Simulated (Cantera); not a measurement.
## Thermodynamics of carbon deposition, reforming and gasification, feed CH4 + CO2 + N2

A closed system holds: 1 mol CH4, 0.47 mol CO2, 25 mol N2, at 1.20 Torr.

Method: chemical equilibrium by Gibbs-energy minimisation in Cantera with the NASA 1993 tables (ideal gas, pure condensed phases). Candidate condensed phases: C, C6H6, C7H8, C8H18, H2O; 136 gas species. Kinetics and transport are ignored.

From 648 K to 1348 K the condensed part is C(graphite). The main C-bearing gas is CO throughout. The share of C in condensed phases is highest at 648 K (60.0 %) and lowest at 1348 K (35.9 %).

```csv
T (K),x N2,x H2,x CO,x CO2,x H2O,x CH4,x HCN,x H,n C(graphite)
648,0.907,0.0686,0.0116,0.00948,0.00351,0.000206,2.07e-10,<1e-12,0.883
748,0.896,0.0713,0.0314,0.000948,0.000346,2.69e-5,5.85e-9,1.92e-12,0.565
848,0.895,0.0715,0.0335,4.11e-5,2.83e-5,5.25e-6,7.40e-8,1.27e-10,0.532
948,0.895,0.0716,0.0336,3.17e-6,3.73e-6,1.41e-6,5.45e-7,3.51e-9,0.530
1048,0.895,0.0716,0.0336,4.02e-7,7.20e-7,4.79e-7,2.73e-6,5.17e-8,0.530
1148,0.895,0.0716,0.0336,7.37e-8,1.85e-7,1.95e-7,1.03e-5,4.79e-7,0.530
1248,0.895,0.0716,0.0336,1.79e-8,5.92e-8,9.14e-8,3.14e-5,3.12e-6,0.529
1348,0.895,0.0715,0.0336,5.40e-9,2.25e-8,4.78e-8,8.10e-5,1.55e-5,0.528
```
x: gas mole fraction; n: condensed amount in mol.
